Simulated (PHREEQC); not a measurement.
PHREEQC input (ion-association model, wateq4f.dat):

```
SOLUTION 1
  temp 60
  units mmol/kgw
  pH 7 charge
  F 30
  N(-3) 15
  C(4) 0.2
  Br 0.075
  Li 0.075
END
```

Output (species under 1e-12 mol/kgw left out):

```
Initial solution 1.

-----------------------------Solution composition------------------------------

	Elements           Molality       Moles

	Br                7.500e-05   7.500e-05
	C(4)              2.000e-04   2.000e-04
	F                 3.000e-02   3.000e-02
	Li                7.500e-05   7.500e-05
	N(-3)             1.500e-02   1.500e-02

----------------------------Description of solution----------------------------

                                       pH  =   3.440      Charge balance
                                       pe  =   4.000
                        Activity of water  =   0.999
                 Ionic strength (mol/kgw)  =   1.548e-02
                       Mass of water (kg)  =   1.000e+00
                 Total alkalinity (eq/kg)  =  -1.500e-02
                       Total CO2 (mol/kg)  =   2.000e-04
                       Temperature (°C)  =  60.00
                  Electrical balance (eq)  =  -1.077e-17
 Percent error, 100*(Cat-|An|)/(Cat+|An|)  =  -0.00
                               Iterations  =   8
                                  Total H  = 1.110874e+02
                                  Total O  = 5.550662e+01

----------------------------Distribution of species----------------------------

                                               Log       Log       Log    mole V
   Species          Molality    Activity  Molality  Activity     Gamma  cm³/mol

   H+              4.073e-04   3.635e-04    -3.390    -3.440    -0.049      0.00
   OH-             2.925e-10   2.552e-10    -9.534    -9.593    -0.059     (0)
   H2O             5.551e+01   9.992e-01     1.744    -0.000     0.000     18.32
Br            7.500e-05
   Br-             7.500e-05   6.564e-05    -4.125    -4.183    -0.058     (0)
C(4)          2.000e-04
   CO2             1.997e-04   2.004e-04    -3.700    -3.698     0.002     (0)
   HCO3-           3.208e-07   2.823e-07    -6.494    -6.549    -0.055     (0)
F             3.000e-02
   F-              1.454e-02   1.269e-02    -1.837    -1.897    -0.059     (0)
   HF              1.348e-02   1.353e-02    -1.870    -1.869     0.002     (0)
   HF2-            8.646e-04   7.543e-04    -3.063    -3.122    -0.059     (0)
   H2F2            1.242e-04   1.246e-04    -3.906    -3.904     0.002     (0)
Li            7.500e-05
   Li+             7.500e-05   6.618e-05    -4.125    -4.179    -0.054     (0)
N(-3)         1.500e-02
   NH4+            1.500e-02   1.313e-02    -1.824    -1.882    -0.058     (0)
   NH3             1.861e-07   1.861e-07    -6.730    -6.730     0.000     (0)

------------------------------Saturation indices-------------------------------

  Phase               SI** log IAP   log K(333 K,   1 atm)

  CO2(g)           -1.91     -3.70   -1.78  CO2
  H2(g)           -14.88    -18.16   -3.29  H2
  H2O(g)           -0.70     -0.00    0.70  H2O
  NH3(g)           -7.87     -6.73    1.14  NH3
  O2(g)           -42.88    -45.94   -3.06  O2

**For a gas, SI = log10(fugacity). Fugacity = pressure * phi / 1 atm.
  For ideal gases, phi = 1.
```

No solid was allowed to form. Species that the database lacks are ignored. Constants without temperature data keep their 25 °C values here. Rows of some solids may be left out of the saturation table. The pe isn't typed and stays at its default of 4, so the indices of metals, sulfur and redox gases mean little. Solids whose constants lack an enthalpy keep their 25 °C log K in the table.
